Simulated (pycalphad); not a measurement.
## Phase fractions of Al-4.56Si-3.27Cu (at.%)

Computed with pycalphad from the COST 507 light-alloy database (1999), at 1 atm. The database dates from 1999; later assessments differ in places, in temperatures and in the compounds included. The system is extrapolated from its subsystems; higher-order compounds may be missing. Phase fractions are per mole of atoms.

```csv
T (°C),LIQUID,FCC_A1,DIAMOND_A4,ALCU_THETA
627,1.000,-,-,-
577,(withheld),(withheld),-,-
527,0.170,0.807,0.023,-
477,-,0.900,0.039,0.060
427,-,0.881,0.042,0.077
377,-,0.870,0.044,0.086
327,-,0.864,0.045,0.091
277,-,(withheld),0.045,(withheld)
227,-,0.858,0.045,0.097
```

What belongs in the gaps?


- 577, LIQUID: 0.554
- 577, FCC_A1: 0.446
- 277, FCC_A1: 0.860
- 277, ALCU_THETA: 0.095

Database names, with the compositions (at.%) that they take in these runs: ALCU_THETA: Al 67 Cu 32. FCC_A1 is fcc; DIAMOND_A4 is diamond (Si).
